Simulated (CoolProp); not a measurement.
A single-stage vapour-compression cycle with the fluid: evaporating at 283.15 K (dew point), condensing at 322.15 K (bubble point), superheat 8 K, subcooling 8 K, compressor efficiency 0.7, no pressure losses. The same conditions are run with several fluids, on thermodynamics alone (safety and materials aside).

Model: reference Helmholtz-energy equation of state of each fluid (R1234ze(Z): Akasaka 2019; the fluoroketone C6F12O (FK-5-1-12): McLinden 2015; isobutane: Bücker 2006; R125: Lemmon 2005; R410A: Lemmon 2003; isopentane: Lemmon 2006), in CoolProp. Blends and air are pseudo-pure fits.

```csv
fluid,cooling COP,pressure ratio,discharge temperature (K),refrigerating effect (kJ/kg),volumetric capacity (kJ/m³)
R1234ze(Z),4.63,3.71,342.8,182,920
the fluoroketone C6F12O (FK-5-1-12),4.29,4.91,322.1,71.6,196
isobutane,4.52,3.03,334.3,282,1600
R125,3.86,2.73,337.3,89.5,4870
R410A,4.01,2.77,355.8,166,6550
isopentane,4.64,3.81,331.9,299,478
```

The compression ends wet for: the fluoroketone C6F12O (FK-5-1-12).
